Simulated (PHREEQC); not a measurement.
Model water analysis in mmol/kgw, 20 °C, pH 2.11: Na 76.2; K 17; Ca 11.8; Mg 0.822; Cl 8.41; S(6) 57.7; Ba 0.02.

Cl is adjusted to close the charge balance.
Valence states are taken as typed.

Model: Pitzer model, pitzer.dat, run in PHREEQC.

Problem. The ionic strength comes out as 0.190 mol/kgw. What activity coefficients do Ba+2, Na+, SO4-2, K+, HSO4- get?

Solution. Ba+2 0.22, Na+ 0.73, SO4-2 0.23, K+ 0.72, HSO4- 0.73. Single-ion values are on the MacInnes scale.

This is a speciation only: nothing precipitates in the calculation. Saturation is exceeded, for instance for Barite; the values hold only as long as no solid forms.
